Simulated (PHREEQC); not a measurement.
Part of a PHREEQC output (ion-association model, wateq4f.dat) (species under 1e-09 mol/kgw left out):

```
Initial solution 1.

-----------------------------Solution composition------------------------------

	Elements           Molality       Moles

	B                 2.700e-03   2.700e-03
	F                 1.080e-02   1.080e-02
	N(-3)             2.700e-03   2.700e-03

----------------------------Description of solution----------------------------

                                       pH  =   3.016      Charge balance
                                       pe  =   4.000
                        Activity of water  =   1.000
                 Ionic strength (mol/kgw)  =   3.722e-03
                       Mass of water (kg)  =   1.000e+00
                 Total alkalinity (eq/kg)  =  -8.100e-03
                       Temperature (°C)  =   5.90
                  Electrical balance (eq)  =  -9.776e-12
 Percent error, 100*(Cat-|An|)/(Cat+|An|)  =  -0.00
                               Iterations  =  13
                                  Total H  = 1.110289e+02
                                  Total O  = 5.550906e+01

----------------------------Distribution of species----------------------------

                                               Log       Log       Log    mole V
   Species          Molality    Activity  Molality  Activity     Gamma  cm³/mol

   H+              1.022e-03   9.639e-04    -2.990    -3.016    -0.026      0.00
   H2O             5.551e+01   9.998e-01     1.744    -0.000     0.000     18.02
B             2.700e-03
   BF4-            1.572e-03   1.471e-03    -2.804    -2.832    -0.029     (0)
   H3BO3           8.130e-04   8.137e-04    -3.090    -3.090     0.000     (0)
   BF3OH-          2.278e-04   2.132e-04    -3.642    -3.671    -0.029     (0)
   BF2(OH)2-       8.675e-05   8.119e-05    -4.062    -4.090    -0.029     (0)
   BF(OH)3-        4.780e-07   4.474e-07    -6.321    -6.349    -0.029     (0)
F             1.080e-02
   F-              1.825e-03   1.710e-03    -2.739    -2.767    -0.028     (0)
   HF              1.777e-03   1.779e-03    -2.750    -2.750     0.000     (0)
   BF4-            1.572e-03   1.471e-03    -2.804    -2.832    -0.029     (0)
   BF3OH-          2.278e-04   2.132e-04    -3.642    -3.671    -0.029     (0)
   BF2(OH)2-       8.675e-05   8.119e-05    -4.062    -4.090    -0.029     (0)
   H2F2            1.592e-05   1.593e-05    -4.798    -4.798     0.000     (0)
   HF2-            1.024e-05   9.592e-06    -4.990    -5.018    -0.028     (0)
   BF(OH)3-        4.780e-07   4.474e-07    -6.321    -6.349    -0.029     (0)
N(-3)         2.700e-03
   NH4+            2.700e-03   2.532e-03    -2.569    -2.597    -0.028     (0)

------------------------------Saturation indices-------------------------------

  Phase               SI** log IAP   log K(279 K,   1 atm)

  H2(g)           -14.03    -17.09   -3.06  H2
  H2O(g)           -2.04     -0.00    2.04  H2O
  NH3(g)          -11.63     -9.45    2.18  NH3
  O2(g)           -62.05    -64.78   -2.72  O2

**For a gas, SI = log10(fugacity). Fugacity = pressure * phi / 1 atm.
  For ideal gases, phi = 1.
```

Problem. What share of the F does its main species hold, and what mean charge does dissolved F carry?

Solution. BF4- holds 58 % of the F; over all its species the charge per F is -0.34.

No solid was allowed to form. Away from 25 °C the constants follow the database's enthalpies or fits; those with neither stay at their 25 °C values. Real BF4- forms and hydrolyses slowly; the run takes it at equilibrium. Rows of some solids may be left out of the saturation table. The pe isn't typed and stays at its default of 4, so the indices of metals, sulfur and redox gases mean little. Solids whose constants lack an enthalpy keep their 25 °C log K in the table.
